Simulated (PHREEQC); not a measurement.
Part of a PHREEQC output (ion-association model, wateq4f.dat) (species under 1e-09 mol/kgw left out):

```
Initial solution 1.

-----------------------------Solution composition------------------------------

	Elements           Molality       Moles

	B                 5.200e-05   5.200e-05
	Cl                1.600e-03   1.600e-03
	Na                1.626e-03   1.626e-03

----------------------------Description of solution----------------------------

                                       pH  =   9.011      Charge balance
                                       pe  =   4.000
                        Activity of water  =   1.000
                 Ionic strength (mol/kgw)  =   1.626e-03
                       Mass of water (kg)  =   1.000e+00
                 Total alkalinity (eq/kg)  =   2.600e-05
                       Temperature (°C)  =  20.00
                  Electrical balance (eq)  =   1.279e-18
 Percent error, 100*(Cat-|An|)/(Cat+|An|)  =   0.00
                               Iterations  =   7
                                  Total H  = 1.110126e+02
                                  Total O  = 5.550638e+01

----------------------------Distribution of species----------------------------

                                               Log       Log       Log    mole V
   Species          Molality    Activity  Molality  Activity     Gamma  cm³/mol

   OH-             7.277e-06   6.958e-06    -5.138    -5.158    -0.019     (0)
   H+              1.018e-09   9.757e-10    -8.992    -9.011    -0.018      0.00
   H2O             5.551e+01   9.999e-01     1.744    -0.000     0.000     18.05
B             5.200e-05
   H3BO3           3.328e-05   3.329e-05    -4.478    -4.478     0.000     (0)
   H2BO3-          1.872e-05   1.789e-05    -4.728    -4.747    -0.020     (0)
Cl            1.600e-03
   Cl-             1.600e-03   1.530e-03    -2.796    -2.815    -0.019     (0)
Na            1.626e-03
   Na+             1.626e-03   1.556e-03    -2.789    -2.808    -0.019     (0)

------------------------------Saturation indices-------------------------------

  Phase               SI** log IAP   log K(293 K,   1 atm)

  H2(g)           -26.02    -29.15   -3.13  H2
  H2O(g)           -1.64     -0.00    1.64  H2O
  Halite           -7.19     -5.62    1.57  NaCl
  O2(g)           -32.87    -35.72   -2.85  O2

**For a gas, SI = log10(fugacity). Fugacity = pressure * phi / 1 atm.
  For ideal gases, phi = 1.
```

Problem. What share of the B does its main species hold, and what mean charge does dissolved B carry?

Solution. H3BO3 holds 64 % of the B; over all its species the charge per B is -0.36.

No solid was allowed to form. Rows of some solids may be left out of the saturation table. The pe isn't typed and stays at its default of 4, so the indices of metals, sulfur and redox gases mean little.
